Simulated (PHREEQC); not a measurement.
Part of a PHREEQC output (ion-association model, phreeqc.dat) (species under 1e-09 mol/kgw left out):

```
Initial solution 1.

-----------------------------Solution composition------------------------------

	Elements           Molality       Moles

	Mg                5.000e-05   5.000e-05
	S(6)              5.010e-01   5.010e-01
	Zn                5.000e-01   5.000e-01

----------------------------Description of solution----------------------------

                                       pH  =   3.315      Charge balance
                                       pe  =   4.000
    Specific Conductance (µS/cm,  25°C)  = 19560
                        Density (g/cm³)  =   1.07736
                               Volume (L)  =   1.00321
                        Activity of water  =   0.989
                 Ionic strength (mol/kgw)  =   9.429e-01
                       Mass of water (kg)  =   1.000e+00
                 Total alkalinity (eq/kg)  =  -1.960e-03
                       Temperature (°C)  =  25.00
                  Electrical balance (eq)  =   9.005e-13
 Percent error, 100*(Cat-|An|)/(Cat+|An|)  =   0.00
                               Iterations  =  10
                                  Total H  = 1.110144e+02
                                  Total O  = 5.751034e+01

----------------------------Distribution of species----------------------------

                                               Log       Log       Log    mole V
   Species          Molality    Activity  Molality  Activity     Gamma  cm³/mol

   H+              6.506e-04   4.846e-04    -3.187    -3.315    -0.128      0.00
   H2O             5.551e+01   9.891e-01     1.744    -0.005     0.000     18.07
Mg            5.000e-05
   MgSO4           2.735e-05   3.399e-05    -4.563    -4.469     0.094      5.84
   Mg+2            2.265e-05   6.673e-06    -4.645    -5.176    -0.531    -20.22
S(6)          5.010e-01
   ZnSO4           1.665e-01   2.069e-01    -0.779    -0.684     0.094     21.71
   SO4-2           1.374e-01   2.172e-02    -0.862    -1.663    -0.801     18.06
   Zn(SO4)2-2      9.787e-02   3.653e-02    -1.009    -1.437    -0.428     -2.58
   HSO4-           1.309e-03   1.024e-03    -2.883    -2.990    -0.107     41.08
   MgSO4           2.735e-05   3.399e-05    -4.563    -4.469     0.094      5.84
Zn            5.000e-01
   Zn+2            2.356e-01   4.062e-02    -0.628    -1.391    -0.763    -23.98
   ZnSO4           1.665e-01   2.069e-01    -0.779    -0.684     0.094     21.71
   Zn(SO4)2-2      9.787e-02   3.653e-02    -1.009    -1.437    -0.428     -2.58
   ZnOH+           1.163e-07   9.092e-08    -6.934    -7.041    -0.107     (0)

------------------------------Saturation indices-------------------------------

  Phase               SI** log IAP   log K(298 K,   1 atm)

  H2(g)           -14.68    -17.78   -3.10  H2
  H2O(g)           -1.51     -0.00    1.50  H2O
  O2(g)           -53.94    -56.83   -2.89  O2
  Zn(OH)2(e)       -6.27      5.23   11.50  Zn(OH)2

**For a gas, SI = log10(fugacity). Fugacity = pressure * phi / 1 atm.
  For ideal gases, phi = 1.
```

Task: What share of the S does its main species hold, and what mean charge does dissolved S carry?

Result: Zn(SO4)2-2 holds 39 % of the S; over all its species the charge per S is -0.94.

Precipitation was switched off in this run. Ionic strength above about 0.7 mol/kgw puts this run outside the model's range. Species that the database lacks are ignored. Rows of some solids may be left out of the saturation table. The pe isn't typed and stays at its default of 4, so the indices of metals, sulfur and redox gases mean little. The printed conductance leaves out ions that have no diffusion coefficient in the database.
